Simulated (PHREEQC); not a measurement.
PHREEQC input (ion-association model, phreeqc.dat):

```
SOLUTION 1
  temp 80
  units mmol/kgw
  pH 7 charge
  P 29
  Si 0.025
END
```

Output (species under 1e-10 mol/kgw left out):

```
Initial solution 1.

-----------------------------Solution composition------------------------------

	Elements           Molality       Moles

	P                 2.900e-02   2.900e-02
	Si                2.500e-05   2.500e-05

----------------------------Description of solution----------------------------

                                       pH  =   2.058      Charge balance
                                       pe  =   4.000
    Specific Conductance (µS/cm,  80°C)  = 8567
                        Density (g/cm³)  =   0.97336
                               Volume (L)  =   1.03029
                        Activity of water  =   0.999
                 Ionic strength (mol/kgw)  =   9.659e-03
                       Mass of water (kg)  =   1.000e+00
                 Total alkalinity (eq/kg)  =  -2.900e-02
                       Temperature (°C)  =  80.00
                  Electrical balance (eq)  =  -4.199e-15
 Percent error, 100*(Cat-|An|)/(Cat+|An|)  =  -0.00
                               Iterations  =   9
                                  Total H  = 1.110995e+02
                                  Total O  = 5.562232e+01

----------------------------Distribution of species----------------------------

                                               Log       Log       Log    mole V
   Species          Molality    Activity  Molality  Activity     Gamma  cm³/mol

   H+              9.659e-03   8.744e-03    -2.015    -2.058    -0.043      0.00
   H2O             5.551e+01   9.993e-01     1.744    -0.000     0.000     18.54
P             2.900e-02
   H3PO4           1.934e-02   1.938e-02    -1.714    -1.713     0.001     49.08
   H2PO4-          9.659e-03   8.656e-03    -2.015    -2.063    -0.048     31.45
   HPO4-2          1.242e-07   7.973e-08    -6.906    -7.098    -0.193      3.13
Si            2.500e-05
   H4SiO4          2.500e-05   2.506e-05    -4.602    -4.601     0.001     49.37

------------------------------Saturation indices-------------------------------

  Phase               SI** log IAP   log K(353 K,   1 atm)

  Chalcedony       -1.59     -4.60   -3.01  SiO2
  H2(g)           -12.34    -15.47   -3.13  H2
  H2O(g)           -0.33     -0.00    0.33  H2O
  O2(g)           -43.36    -46.46   -3.11  O2
  Quartz           -1.30     -4.60   -3.30  SiO2
  SiO2(a)          -2.27     -4.60   -2.33  SiO2

**For a gas, SI = log10(fugacity). Fugacity = pressure * phi / 1 atm.
  For ideal gases, phi = 1.
```

No solid was allowed to form. Constants without temperature data keep their 25 °C values here. Rows of some solids may be left out of the saturation table. The pe isn't typed and stays at its default of 4, so the indices of metals, sulfur and redox gases mean little. Solids whose constants lack an enthalpy keep their 25 °C log K in the table.
